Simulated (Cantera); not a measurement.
An isothermal, constant-pressure homogeneous reactor starts with 0.323 % CH₂O, 1.86 % O₂, 97.8 % N₂, equivalence ratio 0.17, at 1525 K and 3080 Torr.

Detailed kinetics in Cantera: GRI-Mech 3.0 (53 species, 325 reactions).

x: mole fraction; the columns are a selection and need not sum to one.

```
t (s)       x CH₂O    x O₂     x CH₄     x H₂    x H₂O₂    x H₂O      x H
--------  --------  ------  --------  -------  --------  -------  -------
1.00e-5    0.00320  0.0186  1.18e-12  1.60e-5   3.66e-7  5.84e-6  1.19e-6
5.24e-5          …  0.0179         …        …         …        …        …
0.000275  1.12e-12  0.0161    <1e-12  3.34e-5   7.21e-8  0.00308  4.79e-5
0.00144     <1e-12  0.0155    <1e-12  6.94e-6   2.11e-8  0.00318  4.81e-6
0.00756     <1e-12  0.0154    <1e-12  5.82e-7   2.62e-9  0.00322  1.33e-7
0.0397      <1e-12  0.0154    <1e-12  5.25e-8  2.94e-10  0.00322  4.06e-9
0.208       <1e-12  0.0154    <1e-12  3.40e-8  1.94e-10  0.00322  2.17e-9
1.09        <1e-12  0.0154    <1e-12  3.40e-8  1.94e-10  0.00322  2.17e-9
5.72        <1e-12  0.0154    <1e-12  3.40e-8  1.94e-10  0.00322  2.17e-9
30.0        <1e-12  0.0154    <1e-12  3.40e-8  1.94e-10  0.00322  2.17e-9
```

**Question.** Complete the blanks.

**Answer.** 
- 5.24e-5, x CH₂O: 0.00106
- 5.24e-5, x CH₄: 2.43e-9
- 5.24e-5, x H₂: 0.00103
- 5.24e-5, x H₂O₂: 5.98e-6
- 5.24e-5, x H₂O: 0.00102
- 5.24e-5, x H: 3.73e-5
